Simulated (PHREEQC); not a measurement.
PHREEQC input (Pitzer model, pitzer.dat):

```
SOLUTION 1
  temp 25
  units mol/kgw
  pH 7 charge
  C(4) 0.3
  Na 0.6
  S(6) 0.04
  K 0.08
END
```

Output (species under 1e-12 mol/kgw left out):

```
Initial solution 1.

-----------------------------Solution composition------------------------------

	Elements           Molality       Moles

	C(4)              3.000e-01   3.000e-01
	K                 8.000e-02   8.000e-02
	Na                6.000e-01   6.000e-01
	S(6)              4.000e-02   4.000e-02

----------------------------Description of solution----------------------------

                                       pH  =  11.493      Charge balance
                                       pe  =   4.000
    Specific Conductance (µS/cm,  25°C)  = 42659
                        Density (g/cm³)  =   1.03408
                               Volume (L)  =   1.00461
                        Activity of water  =   0.986
                 Ionic strength (mol/kgw)  =   1.015e+00
                       Mass of water (kg)  =   1.000e+00
                 Total alkalinity (eq/kg)  =   6.000e-01
                       Total CO2 (mol/kg)  =   3.000e-01
                       Temperature (°C)  =  25.00
                  Electrical balance (eq)  =  -3.828e-10
 Percent error, 100*(Cat-|An|)/(Cat+|An|)  =  -0.00
                               Iterations  =  15
                         Gamma iterations  =   4
                      Osmotic coefficient  =   0.74826
                         Density of water  =   0.99704
                                  Total H  = 1.110219e+02
                                  Total O  = 5.657094e+01

----------------------------Distribution of species----------------------------

                                                    MacInnes  MacInnes
                                MacInnes       Log       Log       Log    mole V
   Species          Molality    Activity  Molality  Activity     Gamma  cm³/mol

   OH-             4.725e-03   3.110e-03    -2.326    -2.507    -0.182     -2.08
   H+              7.379e-12   3.210e-12   -11.132   -11.493    -0.361      0.00
   H2O             5.551e+01   9.863e-01     1.744    -0.006     0.000     18.07
C(4)          3.000e-01
   CO3-2           2.953e-01   3.711e-02    -0.530    -1.430    -0.901      0.50
   HCO3-           4.725e-03   2.602e-03    -2.326    -2.585    -0.259     27.35
   CO2             1.656e-08   1.859e-08    -7.781    -7.731     0.050     34.43
K             8.000e-02
   K+              8.000e-02   4.688e-02    -1.097    -1.329    -0.232      9.85
Na            6.000e-01
   Na+             6.000e-01   3.329e-01    -0.222    -0.478    -0.256     -0.30
S(6)          4.000e-02
   SO4-2           4.000e-02   4.073e-03    -1.398    -2.390    -0.992     19.29
   HSO4-           2.055e-12   1.246e-12   -11.687   -11.905    -0.218     41.11

------------------------------Saturation indices-------------------------------

  Phase               SI** log IAP   log K(298 K,   1 atm)

  Arcanite         -3.17     -5.05   -1.88  K2SO4
  Burkeite         -8.31     -9.08   -0.77  Na6CO3(SO4)2
  CO2(g)           -6.26     -7.73   -1.47  CO2
  Glaserite        -5.44     -9.25   -3.80  NaK3(SO4)2
  H2O(g)           -1.51     -0.01    1.50  H2O
  Kalicinite       -4.31    -14.25   -9.94  KHCO3
  Mirabilite       -2.17     -3.41   -1.24  Na2SO4:10H2O
  Misenite        -85.52    -96.32  -10.81  K8H6(SO4)7
  Nahcolite        -2.66    -13.40  -10.74  NaHCO3
  Natron           -1.62     -2.45   -0.82  Na2CO3:10H2O
  Thenardite       -3.05     -3.35   -0.30  Na2SO4
  Trona            -4.42    -15.80  -11.38  Na3H(CO3)2:2H2O

**For a gas, SI = log10(fugacity). Fugacity = pressure * phi / 1 atm.
  For ideal gases, phi = 1.
```

Precipitation was switched off in this run. Species that the database lacks are ignored. In brines, pH and single-ion activities rest on the MacInnes convention. Rows of some solids may be left out of the saturation table. The pe isn't typed and stays at its default of 4, so the indices of metals, sulfur and redox gases mean little.
